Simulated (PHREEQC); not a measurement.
Part of a PHREEQC output (ion-association model, phreeqc.dat) (species under 1e-09 mol/kgw left out):

```
Initial solution 1.

-----------------------------Solution composition------------------------------

	Elements           Molality       Moles

	C(4)              3.500e-02   3.500e-02
	Cl                1.100e-02   1.100e-02
	F                 2.500e-03   2.500e-03
	K                 1.100e-02   1.100e-02
	Na                3.750e-02   3.750e-02

----------------------------Description of solution----------------------------

                                       pH  =   8.115      Charge balance
                                       pe  =   4.000
    Specific Conductance (µS/cm,  25°C)  = 4501
                        Density (g/cm³)  =   0.99978
                               Volume (L)  =   1.00407
                        Activity of water  =   0.998
                 Ionic strength (mol/kgw)  =   4.823e-02
                       Mass of water (kg)  =   1.000e+00
                 Total alkalinity (eq/kg)  =   3.500e-02
                       Total CO2 (mol/kg)  =   3.500e-02
                       Temperature (°C)  =  25.00
                  Electrical balance (eq)  =  -9.711e-12
 Percent error, 100*(Cat-|An|)/(Cat+|An|)  =  -0.00
                               Iterations  =   6
                                  Total H  = 1.110465e+02
                                  Total O  = 5.561074e+01

----------------------------Distribution of species----------------------------

                                               Log       Log       Log    mole V
   Species          Molality    Activity  Molality  Activity     Gamma  cm³/mol

   OH-             1.617e-06   1.316e-06    -5.791    -5.881    -0.089     -3.88
   H+              8.978e-09   7.678e-09    -8.047    -8.115    -0.068      0.00
   H2O             5.551e+01   9.984e-01     1.744    -0.001     0.000     18.07
C(4)          3.500e-02
   HCO3-           3.357e-02   2.789e-02    -1.474    -1.555    -0.081     24.97
   CO2             4.769e-04   4.822e-04    -3.322    -3.317     0.005     34.43
   NaHCO3          4.729e-04   4.781e-04    -3.325    -3.320     0.005      1.80
   CO3-2           3.579e-04   1.703e-04    -3.446    -3.769    -0.322     -4.54
   NaCO3-          1.175e-04   9.670e-05    -3.930    -4.015    -0.084     -0.63
   (CO2)2          4.221e-09   4.268e-09    -8.375    -8.370     0.005     68.87
Cl            1.100e-02
   Cl-             1.100e-02   8.984e-03    -1.959    -2.047    -0.088     18.25
F             2.500e-03
   F-              2.465e-03   2.006e-03    -2.608    -2.698    -0.089     -1.14
   NaF             3.481e-05   3.520e-05    -4.458    -4.453     0.005      7.26
   HF              2.285e-08   2.310e-08    -7.641    -7.636     0.005     12.50
K             1.100e-02
   K+              1.100e-02   8.968e-03    -1.959    -2.047    -0.089      9.17
Na            3.750e-02
   Na+             3.687e-02   3.049e-02    -1.433    -1.516    -0.083     -1.22
   NaHCO3          4.729e-04   4.781e-04    -3.325    -3.320     0.005      1.80
   NaCO3-          1.175e-04   9.670e-05    -3.930    -4.015    -0.084     -0.63
   NaF             3.481e-05   3.520e-05    -4.458    -4.453     0.005      7.26

------------------------------Saturation indices-------------------------------

  Phase               SI** log IAP   log K(298 K,   1 atm)

  CO2(g)           -1.85     -3.32   -1.47  CO2
  H2(g)           -24.28    -27.38   -3.10  H2
  H2O(g)           -1.50     -0.00    1.50  H2O
  Halite           -5.13     -3.56    1.57  NaCl
  O2(g)           -34.73    -37.62   -2.89  O2
  Sylvite          -4.99     -4.09    0.90  KCl

**For a gas, SI = log10(fugacity). Fugacity = pressure * phi / 1 atm.
  For ideal gases, phi = 1.
```

Task: What share of the C does its main species hold, and what mean charge does dissolved C carry?

Result: HCO3- holds 96 % of the C; over all its species the charge per C is -0.98.

This is a speciation only: nothing precipitates in the calculation. Rows of some solids may be left out of the saturation table. The pe isn't typed and stays at its default of 4, so the indices of metals, sulfur and redox gases mean little.
